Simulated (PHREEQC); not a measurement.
Part of a PHREEQC output (ion-association model, wateq4f.dat) (species under 1e-09 mol/kgw left out):

```
Initial solution 1.

-----------------------------Solution composition------------------------------

	Elements           Molality       Moles

	C(4)              1.100e-01   1.100e-01
	Fe(3)             5.500e-03   5.500e-03
	K                 2.200e-01   2.200e-01
	N(5)              1.650e-02   1.650e-02

----------------------------Description of solution----------------------------

                                       pH  =  10.181      Charge balance
                                       pe  =   4.000
                        Activity of water  =   0.994
                 Ionic strength (mol/kgw)  =   3.043e-01
                       Mass of water (kg)  =   1.000e+00
                 Total alkalinity (eq/kg)  =   2.090e-01
                       Total CO2 (mol/kg)  =   1.100e-01
                       Temperature (°C)  =  71.00
                  Electrical balance (eq)  =  -6.152e-15
 Percent error, 100*(Cat-|An|)/(Cat+|An|)  =  -0.00
                               Iterations  =   9
                                  Total H  = 1.110638e+02
                                  Total O  = 5.591141e+01

----------------------------Distribution of species----------------------------

                                               Log       Log       Log    mole V
   Species          Molality    Activity  Molality  Activity     Gamma  cm³/mol

   OH-             3.751e-03   2.438e-03    -2.426    -2.613    -0.187     (0)
   H2O             5.551e+01   9.940e-01     1.744    -0.003     0.000     18.44
C(4)          1.100e-01
   CO3-2           8.430e-02   2.039e-02    -1.074    -1.691    -0.616     (0)
   HCO3-           2.569e-02   1.802e-02    -1.590    -1.744    -0.154     (0)
   CO2             2.280e-06   2.445e-06    -5.642    -5.612     0.030     (0)
Fe(3)         5.500e-03
   Fe(OH)4-        5.448e-03   3.820e-03    -2.264    -2.418    -0.154     (0)
   Fe(OH)3         5.221e-05   5.600e-05    -4.282    -4.252     0.030     (0)
   Fe(OH)2+        7.238e-09   5.076e-09    -8.140    -8.294    -0.154     (0)
K             2.200e-01
   K+              2.200e-01   1.445e-01    -0.658    -0.840    -0.182     (0)
N(5)          1.650e-02
   NO3-            1.650e-02   1.045e-02    -1.783    -1.981    -0.198     (0)

------------------------------Saturation indices-------------------------------

  Phase               SI** log IAP   log K(344 K,   1 atm)

  CO2(g)           -3.76     -5.61   -1.85  CO2
  Fe(OH)3(a)        0.99      5.88    4.89  Fe(OH)3
  Goethite          8.30      5.88   -2.42  FeOOH
  H2(g)           -28.36    -31.68   -3.32  H2
  H2O(g)           -0.48     -0.00    0.48  H2O
  Hematite         18.79     11.76   -7.03  Fe2O3
  Maghemite         5.38     11.76    6.39  Fe2O3
  O2(g)           -13.06    -16.16   -3.09  O2

**For a gas, SI = log10(fugacity). Fugacity = pressure * phi / 1 atm.
  For ideal gases, phi = 1.
```

**Question.** What share of the C does its main species hold, and what mean charge does dissolved C carry?

**Answer.** CO3-2 holds 77 % of the C; over all its species the charge per C is -1.77.

This is a speciation only: nothing precipitates in the calculation. Examples of supersaturated solids here: Hematite (slow to form), Goethite (slow to form). Others may be too. Species that the database lacks are ignored. Away from 25 °C the constants follow the database's enthalpies or fits; those with neither stay at their 25 °C values. Rows of some solids may be left out of the saturation table. The pe isn't typed and stays at its default of 4, so the indices of metals, sulfur and redox gases mean little. Solids whose constants lack an enthalpy keep their 25 °C log K in the table.
